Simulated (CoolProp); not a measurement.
R1234ze(Z) at 414.1 K and 1.48 MPa is throttled through a valve to 0.295 MPa with no heat exchange. Each further row changes one setting.

The numbers come from the reference Helmholtz-energy equation of state, Akasaka 2019 in CoolProp.

```json
[
 {"case": "as stated", "temperature change (K)": "___", "final density (kg/m³)": "10.6"},
 {"case": "outlet pressure 0.0885 MPa", "temperature change (K)": "___", "final density (kg/m³)": "___"},
 {"case": "outlet pressure 0.384 MPa", "temperature change (K)": "___", "final density (kg/m³)": "14.0"}
]
```

Question: What belongs in the gaps?

Answer: 
- as stated, temperature change (K): -17.1
- outlet pressure 0.0885 MPa, temperature change (K): -20.0
- outlet pressure 0.0885 MPa, final density (kg/m³): 3.12
- outlet pressure 0.384 MPa, temperature change (K): -15.8
